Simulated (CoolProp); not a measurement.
A single-stage vapour-compression cycle with the fluid: evaporating at 295.15 K (dew point), condensing at 348.15 K (bubble point), superheat 5 K, subcooling 2 K, compressor efficiency 0.7, no pressure losses. The same conditions are run with several fluids, on thermodynamics alone (safety and materials aside).

Values from CoolProp's reference Helmholtz-energy equation of state of each fluid (isopentane: Lemmon 2006; trans-2-butene: Lemmon 2005; R1336mzz(E): Akasaka 2023; benzene: Thol 2012; R227EA: Lemmon 2016; R142b: Lemmon 2006).

Question: Rank isopentane, trans-2-butene, R1336mzz(E), benzene, R227EA, R142b by cooling COP, highest first.

Answer: benzene (3.41), trans-2-butene (3.07), isopentane (3.04), R142b (2.99), R1336mzz(E) (2.72), R227EA (2.22)

```tsv
fluid	pressure ratio	discharge temperature (K)	refrigerating effect (kJ/kg)	volumetric capacity (kJ/m³)
isopentane	4.91	349.8	234	578
trans-2-butene	4.18	362.4	267	1370
R1336mzz(E)	4.84	349.6	84.7	1040
benzene	7.84	385.5	349	121
R227EA	4.02	348.2	52.7	1690
R142b	4.02	365.3	138	1860
```

The compression ends wet for: R227EA.
